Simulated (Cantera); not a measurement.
An isothermal, constant-pressure homogeneous reactor starts with CH4 : H2O = 1 : 0.93 (molar parts), at 1473 K and 500000 Pa.

Computed with Cantera and GRI-Mech 3.0 (53 species, 325 reactions).

x: mole fraction; the columns are a selection and need not sum to one.

| t (s) | x CH4 | x H2O | x CH2 | x H | x H2O2 | x CH2CO | x CO2 |
|---|---|---|---|---|---|---|---|
| 0.000600 | 0.517 | 0.482 | 3.06e-10 | 2.19e-8 | <1e-12 | 1.62e-11 | 1.25e-11 |
| 0.00191 | 0.515 | 0.482 | 5.11e-10 | 4.06e-8 | <1e-12 | 1.41e-9 | 9.40e-10 |
| 0.00607 | 0.506 | 0.480 | 7.62e-10 | 1.22e-7 | <1e-12 | 1.19e-7 | 6.46e-8 |
| 0.0193 | 0.478 | 0.472 | 7.83e-10 | 3.76e-7 | <1e-12 | 3.07e-6 | 1.70e-6 |
| 0.0614 | (withheld) | 0.450 | 9.44e-10 | (withheld) | <1e-12 | (withheld) | (withheld) |
| 0.195 | 0.293 | 0.414 | 1.17e-9 | 1.95e-6 | <1e-12 | 2.03e-5 | 0.000294 |
| 0.621 | 0.224 | 0.379 | 1.25e-9 | 3.05e-6 | <1e-12 | 2.11e-5 | 0.00287 |
| 1.98 | 0.227 | (withheld) | 8.95e-10 | 3.25e-6 | <1e-12 | (withheld) | (withheld) |
| 6.29 | 0.221 | 0.265 | 5.12e-10 | 3.53e-6 | <1e-12 | 6.09e-6 | 0.0180 |
| 20.0 | 0.192 | 0.190 | 2.74e-10 | 3.88e-6 | <1e-12 | 2.25e-6 | 0.0186 |

Question: Fill in the missing entries.

Answer: 
- 0.0614, x CH4: 0.407
- 0.0614, x H: 9.47e-7
- 0.0614, x CH2CO: 1.27e-5
- 0.0614, x CO2: 2.35e-5
- 1.98, x H2O: 0.334
- 1.98, x CH2CO: 1.36e-5
- 1.98, x CO2: 0.0109
